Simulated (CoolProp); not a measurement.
Computed with CoolProp (reference Helmholtz-energy equation of state, Akasaka 2012).

Question: Give the vapour pressure (MPa), enthalpy of vaporisation (kJ/kg), liquid cp (kJ/(kg K)), vapour Z of saturated CF3OCH3 (HFE-143m) at 28.15, 36.95, 50.25 °C.

Answer: 
```csv
T (°C),p (MPa),enthalpy of vaporisation (kJ/kg),liquid cp (kJ/(kg K)),vapour Z
28.15,0.629,175,1.49,0.835
36.95,0.803,167,1.53,0.806
50.25,1.13,153,1.61,0.756
```
